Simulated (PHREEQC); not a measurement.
Synthetic water in mg/kgw, 25 °C, pH 6.24:

```json
[
 {"constituent": "Na", "mg/kgw": "8090"},
 {"constituent": "K", "mg/kgw": "23.2"},
 {"constituent": "Ca", "mg/kgw": "912"},
 {"constituent": "Mg", "mg/kgw": "526"},
 {"constituent": "Cl", "mg/kgw": "14900"},
 {"constituent": "S(6) as SO4", "mg/kgw": "1300"},
 {"constituent": "Alkalinity as HCO3", "mg/kgw": "0.000136"},
 {"constituent": "Sr", "mg/kgw": "16.2"}
]
```

Cl is adjusted to close the charge balance.
Valence states are taken as typed.

Computed with PHREEQC (Pitzer model, pitzer.dat).

Each row changes one thing in this solution. Precipitation was switched off in this run.

| case | HCO3- (mol/kgw) | CO2 (mol/kgw) | HSO4- (mol/kgw) | MgOH+ (mol/kgw) | CO3-2 (mol/kgw) | MgCO3 (mol/kgw) | SI of Gypsum (CaSO4:2H2O) | SI of Celestite (SrSO4) |
|---|---|---|---|---|---|---|---|---|
| as made | 7.97e-7 | 6.46e-7 | 1.20e-7 | 1.56e-8 | 3.85e-10 | 2.09e-10 | -0.50 | -0.52 |
| pH from 6.24 to 6.74 at the same alkalinity | (withheld) | 3.09e-8 | 3.80e-8 | 4.93e-8 | 1.84e-10 | 1.00e-10 | -0.50 | -0.52 |
| Sr from 16.2 to 32.4 mg/kgw | 7.97e-7 | 6.46e-7 | 1.20e-7 | 1.56e-8 | 3.85e-10 | 2.09e-10 | -0.50 | (withheld) |

Problem. What belongs in the gaps?

Solution. 
- pH from 6.24 to 6.74 at the same alkalinity, HCO3- (mol/kgw): 1.21e-7
- Sr from 16.2 to 32.4 mg/kgw, SI of Celestite (SrSO4): -0.22
